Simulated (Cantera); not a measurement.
Source: NASA polynomial tables (part measured, part estimated), evaluated in Cantera. Values are per mole of reaction as written; species without (g) are pure solids or liquids, kept so even where they would boil at 1 bar.

4 O₃(g) + 9 Fe ⇌ 3 Fe₃O₄, with ΔH° = -3926.9 kJ and ΔS° = -763.2 J/K at 300 K.

Task: How far is the shortcut ΔG° ≈ ΔH°(300 K) − T·ΔS°(300 K) from the full temperature-dependent value at 948, 1048, 1148, 1248, 1348, 1448, 1548, 1648, 1748, 1848 K?

Result: 
```
T (K)  shortcut (kJ)  full (kJ)  difference (kJ)  difference in log10 K  condensed phases
-----  -------------  ---------  ---------------  ---------------------  ----------------
948          -3203.3    -3252.5             49.2                  -2.71   Fe(α), Fe₃O₄(s)
1048         -3127.0    -3189.8             62.8                  -3.13   Fe(α), Fe₃O₄(s)
1148         -3050.7    -3125.5             74.8                  -3.41   Fe(α), Fe₃O₄(s)
1248         -2974.3    -3060.9             86.6                  -3.62   Fe(γ), Fe₃O₄(s)
1348         -2898.0    -2996.7             98.6                  -3.82   Fe(γ), Fe₃O₄(s)
1448         -2821.7    -2932.8            111.1                  -4.01   Fe(γ), Fe₃O₄(s)
1548         -2745.4    -2869.3            123.9                  -4.18   Fe(γ), Fe₃O₄(s)
1648         -2669.1    -2806.0            136.9                  -4.34   Fe(γ), Fe₃O₄(s)
1748         -2592.7    -2742.3            149.6                  -4.47   Fe(δ), Fe₃O₄(s)
1848         -2516.4    -2675.8            159.4                  -4.50   Fe(l), Fe₃O₄(s)
```
The shortcut ignores heat capacities and the phase changes listed.
